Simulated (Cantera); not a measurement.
**Dilute partial oxidation**

An isothermal, constant-pressure homogeneous reactor starts with 2.22 % C₂H₆, 1.06 % O₂, 96.7 % N₂, equivalence ratio 7.3, at 1075 K and 480000 Pa.

Detailed kinetics in Cantera: GRI-Mech 3.0 (53 species, 325 reactions). GRI-Mech 3.0 stops at C3 and has no aromatics, soot or wall deposition, so with more carbon than oxygen in the feed, carbon stays in small species such as C2H2 where larger ones or solid carbon would form.

```csv
t (s),x C₂H₆,x O₂,x CH₂,x H,x N₂O,x CH₂O
1.00e-6,0.0222,0.0106,<1e-12,<1e-12,<1e-12,<1e-12
4.06e-6,0.0222,0.0106,<1e-12,1.80e-12,<1e-12,<1e-12
1.65e-5,0.0222,0.0106,<1e-12,1.72e-11,<1e-12,1.50e-11
6.69e-5,0.0222,0.0106,<1e-12,1.04e-10,<1e-12,2.35e-10
0.000271,0.0222,0.0106,<1e-12,2.50e-10,<1e-12,5.24e-9
0.00110,0.0222,0.0106,<1e-12,3.91e-10,3.03e-12,1.06e-7
0.00447,0.0222,0.0106,<1e-12,1.08e-9,5.02e-11,1.24e-6
0.0182,0.0219,0.0105,<1e-12,6.46e-9,6.50e-10,8.89e-6
0.0737,0.00368,0.000227,1.62e-10,1.43e-7,7.87e-9,0.000264
0.299,0.00196,2.47e-6,1.23e-11,1.98e-8,7.71e-9,1.20e-5
1.21,0.00102,1.01e-9,1.96e-12,1.39e-8,6.83e-9,1.24e-7
4.93,0.000754,<1e-12,<1e-12,1.17e-8,4.34e-9,9.04e-10
20.0,0.000653,<1e-12,<1e-12,9.86e-9,7.46e-10,8.38e-10
```
x: mole fraction; the columns are a selection and need not sum to one.

Equilibrium at this temperature and pressure: C₂H₆ 7.13e-6, O₂ <1e-12, CH₂ <1e-12, H 9.79e-10, N₂O <1e-12, CH₂O 1.09e-9 (gas phase only).
